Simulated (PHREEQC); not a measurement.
Predominance of As at 10 °C: total As 1e-07 mol/kgw, Br 0.00077, F 0.00019, in an inert sodium salt; pH is set by adding NaOH or an inert acid, and the ionic strength runs from 0.10 to 0.23 mol/kgw over the map. No CO2 enters from the air. The second axis is pe, inside the stability field of water, with full redox equilibrium. Solids allowed: Arsenolite, As_native. Others were left out.  Each point names the form that holds most of the As.

The numbers come from PHREEQC with the ion-association model, wateq4f.dat.

**Question.** At pe = -4, how does the predominant form change with pH (grid from 5 to 13, step 1)?

**Answer.** As_native (solid) at pH 5 to 6; H3AsO3 (aq) at pH 7 to 9; HAsO4-2 at pH 10 to 11; AsO4-3 at pH 12 to 13.

**Question.** At pe = -1, how does the predominant form change with pH (grid from 2 to 13, step 1)?

**Answer.** As_native (solid) at pH 2 to 3; H3AsO3 (aq) at pH 4 to 7; HAsO4-2 at pH 8 to 11; AsO4-3 at pH 12 to 13.

Phases and species missing from the database can't appear, and slow reactions may keep a real system off this map. Constants without temperature data keep their 25 °C values here. Bromine and chlorine redox is not in the database.
